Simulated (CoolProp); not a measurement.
The fluid at 298.15 K and 0.148 MPa flows at 4.7 m/s in a round tube of 4.6 mm bore and 15 µm roughness, fully developed (64/Re and Nu = 3.66 if laminar; Colebrook and Gnielinski if turbulent). The same conditions are run with several fluids, on thermodynamics alone (safety and materials aside).

The numbers come from the reference Helmholtz-energy equation of state of each fluid (R236EA: Rui 2013; CH2F2 (R32): Tillner-Roth 1997; R1234yf: Lemmon 2022; propane: Lemmon 2009; c-C4F8 (RC318): Platzer 1990) in CoolProp. The equations of Platzer and Polt are older, rougher fits.

| fluid | Reynolds number | Darcy friction factor | pressure drop (Pa/m) | heat-transfer coefficient (W/(m² K)) | mass flow (kg/h) |
|---|---|---|---|---|---|
| R236EA | 19000 | 0.0321 | 737 | 186 | 2.69 |
| CH2F2 (R32) | 5120 | 0.0407 | 309 | 58.0 | 0.890 |
| R1234yf | 12300 | 0.0342 | 579 | 132 | 1.98 |
| propane | 7160 | 0.0378 | 245 | 103 | 0.758 |
| c-C4F8 (RC318) | 24300 | 0.0311 | 934 | 205 | 3.51 |

Transport values come from each fluid's own correlations; those of R236EA, CH2F2 (R32), R1234yf, c-C4F8 (RC318) are estimates that may be off by 10 % or more.
